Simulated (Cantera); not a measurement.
Cantera run:

```python
import numpy as np
import cantera as ct

gas_names = """
    C CCL CCL2 CCL3 CCL4 C2 C2CL2 C2CL4 C2CL6 C3 C4 C5 CL CL2 Si SiC SiC2 SiCL SiCL2 SiCL3 SiCL4 Si2
    Si2C Si3
""".split()
cond_names = """
    C(gr) Si(cr) Si(L) SiC(b)
""".split()


# ... load() reads the species with a 1 bar reference pressure and builds the phases ...
atoms = {
    'CCl4': {'C': 1, 'CL': 4},
    'Si': {'Si': 1},
}
top_T = {'C(gr)': 4500, 'SiC(b)': 3050}  # K; cautious upper limits of use, not melting points


# ... equilibrate(T, P, feed) seeds the gas with the atoms and calls Mixture.equilibrate('TP', solver="vcs", rtol=1e-11, max_steps=5000) ...
results = []
T = 800  # K
P = 200  # Pa
for m in [0.074, 0.11, 0.17, 0.27, 0.41, 0.62, 0.96]:
    feed = {'CCl4': 1, 'Si': m}  # mol
    mix = equilibrate(T, P, feed)
    results.append((T, P, feed, dict(zip(mix.species_names, mix.species_moles))))

top = {s: max(r[3][s] / sum(r[3][g] for g in gas_names) for r in results) for s in gas_names}
cols = sorted((s for s in top if top[s] > 0.001), key=lambda s: -top[s])[:9]
seen = [c for c in cond_names if any(r[3].get(c, 0) > 1e-12 for r in results)]
print("log10 of partial pressures in bar; condensed amounts in mol")
print(f"{'n(Si)':>10s}" + "".join(f"{s[:9]:>10s}" for s in cols + seen))
for T, P, feed, n in results:
    ng = sum(n[g] for g in gas_names)
    print(f"{feed['Si']:10.4g}" + "".join(f"{np.log10(max(n[s] / ng * P / 1e5, 1e-99)):10.3f}" for s in cols)
          + "".join(f"{n.get(c, 0):10.4g}" for c in seen))
```

Result:

```
log10 of partial pressures in bar; condensed amounts in mol
     n(Si)       CL2     SiCL4     C(gr)
     0.074    -2.716    -4.114    0.9996
      0.11    -2.725    -3.934    0.9997
      0.17    -2.741    -3.731    0.9997
      0.27    -2.773    -3.506    0.9997
      0.41    -2.829    -3.288    0.9998
      0.62    -2.958    -3.046    0.9999
      0.96    -3.813    -2.734         1
```

Method: chemical equilibrium by Gibbs-energy minimisation in Cantera with the NASA 1993 tables (ideal gas, pure condensed phases). Gases not in the tables: chlorinated aromatics.
